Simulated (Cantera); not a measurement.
**Reactions in the system Cl-O-Ti**

Source: NASA polynomial tables (part measured, part estimated), evaluated in Cantera. Values are per mole of reaction as written; species without (g) are pure solids or liquids, kept so even where they would boil at 1 bar.

2 TiCl₃(g) → TiCl₄ + TiCl₂

| T (K) | ΔH° (kJ) | ΔS° (J/K) | ΔG° (kJ) | log10 K |
|---|---|---|---|---|
| 300 | -240.9 | -293.6 | -152.8 | 26.61 |
| 350 | -237.5 | -283.2 | -138.4 | 20.66 |
| 400 | -234.3 | -274.7 | -124.5 | 16.25 |
| 450 | -231.2 | -267.4 | -110.9 | 12.87 |
| 500 | -228.2 | -261.1 | -97.7 | 10.21 |
| 550 | -225.3 | -255.4 | -84.8 | 8.05 |

Ti₄O₇ → 4 TiO(g) + O₃(g)

```csv
T (K),ΔH° (kJ),ΔS° (J/K),ΔG° (kJ),log10 K
300,3763.9,973.9,3471.7,-604.47
350,3761.6,966.8,3423.2,-510.88
400,3758.8,959.4,3375.0,-440.73
450,3755.7,952.0,3327.3,-386.21
500,3752.2,944.8,3279.8,-342.64
550,3748.6,937.9,3232.8,-307.02
```
